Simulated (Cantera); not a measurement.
Source: NASA polynomial tables (part measured, part estimated), evaluated in Cantera. Values are per mole of reaction as written; species without (g) are pure solids or liquids, kept so even where they would boil at 1 bar. ZrN: taken at fixed stoichiometry.

O3(g) + 6 ZrN ⇌ 3 N2O(g) + 6 Zr

```tsv
T (K)	ΔH° (kJ)	ΔS° (J/K)	ΔG° (kJ)	log10 K
2473	2376.6	437.2	1295.3	-27.36
2498	2375.9	437.0	1284.4	-26.86
2523	2375.3	436.7	1273.4	-26.36
2548	___	___	___	___
2573	2373.9	436.2	1251.6	-25.41
2598	___	___	___	___
2623	2372.3	435.6	1229.8	-24.49
2648	___	___	___	___
2673	___	___	___	___
```

Question: Some entries are withheld; supply them.

Answer: 
- 2548, ΔH° (kJ): 2374.6
- 2548, ΔS° (J/K): 436.5
- 2548, ΔG° (kJ): 1262.5
- 2548, log10 K: -25.88
- 2598, ΔH° (kJ): 2373.1
- 2598, ΔS° (J/K): 435.9
- 2598, ΔG° (kJ): 1240.7
- 2598, log10 K: -24.95
- 2648, ΔH° (kJ): 2371.5
- 2648, ΔS° (J/K): 435.3
- 2648, ΔG° (kJ): 1218.9
- 2648, log10 K: -24.04
- 2673, ΔH° (kJ): 2370.7
- 2673, ΔS° (J/K): 434.9
- 2673, ΔG° (kJ): 1208.1
- 2673, log10 K: -23.61
